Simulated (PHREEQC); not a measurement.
PHREEQC input (ion-association model, phreeqc.dat):

```
SOLUTION 1
  temp 30
  units mmol/kgw
  pH 7 charge
  F 11.08
  Na 1.6
  Si 0.38
  N(-3) 0.76
  S(6) 0.24
END
```

Output (species under 1e-12 mol/kgw left out):

```
Initial solution 1.

-----------------------------Solution composition------------------------------

	Elements           Molality       Moles

	F                 1.108e-02   1.108e-02
	N(-3)             7.600e-04   7.600e-04
	Na                1.600e-03   1.600e-03
	S(6)              2.400e-04   2.400e-04
	Si                3.800e-04   3.800e-04

----------------------------Description of solution----------------------------

                                       pH  =   2.830      Charge balance
                                       pe  =   4.000
    Specific Conductance (µS/cm,  30°C)  = 922
                        Density (g/cm³)  =   0.99584
                               Volume (L)  =   1.00448
                        Activity of water  =   1.000
                 Ionic strength (mol/kgw)  =   4.527e-03
                       Mass of water (kg)  =   1.000e+00
                 Total alkalinity (eq/kg)  =  -9.200e-03
                       Temperature (°C)  =  30.00
                  Electrical balance (eq)  =  -5.790e-17
 Percent error, 100*(Cat-|An|)/(Cat+|An|)  =  -0.00
                               Iterations  =  11
                                  Total H  = 1.110232e+02
                                  Total O  = 5.550718e+01

----------------------------Distribution of species----------------------------

                                               Log       Log       Log    mole V
   Species          Molality    Activity  Molality  Activity     Gamma  cm³/mol

   H+              1.582e-03   1.480e-03    -2.801    -2.830    -0.029      0.00
   OH-             1.068e-11   9.916e-12   -10.972   -11.004    -0.032     -3.91
   H2O             5.551e+01   9.998e-01     1.744    -0.000     0.000     18.09
F             1.108e-02
   HF              6.008e-03   6.015e-03    -2.221    -2.221     0.000     12.71
   F-              2.664e-03   2.474e-03    -2.574    -2.607    -0.032     -1.25
   SiF6-2          3.797e-04   2.850e-04    -3.421    -3.545    -0.125     42.96
   HF2-            6.365e-05   5.917e-05    -4.196    -4.228    -0.032     22.29
   NaF             2.112e-06   2.115e-06    -5.675    -5.675     0.000      7.44
N(-3)         7.600e-04
   NH4+            7.585e-04   7.033e-04    -3.120    -3.153    -0.033     18.12
   NH4SO4-         1.535e-06   1.427e-06    -5.814    -5.846    -0.032     39.05
   NH3             3.827e-10   3.831e-10    -9.417    -9.417     0.000     24.59
Na            1.600e-03
   Na+             1.597e-03   1.485e-03    -2.797    -2.828    -0.031     -1.18
   NaF             2.112e-06   2.115e-06    -5.675    -5.675     0.000      7.44
   NaSO4-          1.299e-06   1.209e-06    -5.887    -5.917    -0.031     13.86
S(6)          2.400e-04
   SO4-2           2.099e-04   1.575e-04    -3.678    -3.803    -0.125     15.21
   HSO4-           2.725e-05   2.533e-05    -4.565    -4.596    -0.032     40.61
   NH4SO4-         1.535e-06   1.427e-06    -5.814    -5.846    -0.032     39.05
   NaSO4-          1.299e-06   1.209e-06    -5.887    -5.917    -0.031     13.86
Si            3.800e-04
   SiF6-2          3.797e-04   2.850e-04    -3.421    -3.545    -0.125     42.96
   H4SiO4          2.685e-07   2.688e-07    -6.571    -6.571     0.000     51.69

------------------------------Saturation indices-------------------------------

  Phase               SI** log IAP   log K(303 K,   1 atm)

  Chalcedony       -3.08     -6.57   -3.49  SiO2
  H2(g)           -13.72    -16.83   -3.11  H2
  H2O(g)           -1.38     -0.00    1.38  H2O
  NH3(g)          -11.11     -9.42    1.69  NH3
  O2(g)           -54.21    -57.13   -2.93  O2
  Quartz           -2.66     -6.57   -3.91  SiO2
  SiO2(a)          -3.90     -6.57   -2.67  SiO2

**For a gas, SI = log10(fugacity). Fugacity = pressure * phi / 1 atm.
  For ideal gases, phi = 1.
```

This is a speciation only: nothing precipitates in the calculation. SiF6-2 is the database's only silicon fluoride. Rows of some solids may be left out of the saturation table. The pe isn't typed and stays at its default of 4, so the indices of metals, sulfur and redox gases mean little. The printed conductance leaves out ions that have no diffusion coefficient in the database.
